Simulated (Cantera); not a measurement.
Source: NASA polynomial tables (part measured, part estimated), evaluated in Cantera. Values are per mole of reaction as written; species without (g) are pure solids or liquids, kept so even where they would boil at 1 bar.

2 CrN + 6 O(g) = N2(g) + 2 CrO3(g)

```
T (K)    ΔH° (kJ)   ΔS° (J/K)    ΔG° (kJ)     log10 K
-----  ----------  ----------  ----------  ----------
773       -1874.7      -377.2     -1583.0      106.97
923       -1881.2      -385.0     -1525.9       86.35
1073   (withheld)  (withheld)  (withheld)  (withheld)
1223   (withheld)  (withheld)  (withheld)  (withheld)
1373      -1899.6      -401.2     -1348.7       51.31
1523      -1905.7      -405.5     -1288.2       44.18
```

Task: What belongs in the gaps?

Result: 
- 1073, ΔH° (kJ): -1887.4
- 1073, ΔS° (J/K): -391.2
- 1073, ΔG° (kJ): -1467.6
- 1073, log10 K: 71.44
- 1223, ΔH° (kJ): -1893.5
- 1223, ΔS° (J/K): -396.5
- 1223, ΔG° (kJ): -1408.5
- 1223, log10 K: 60.16
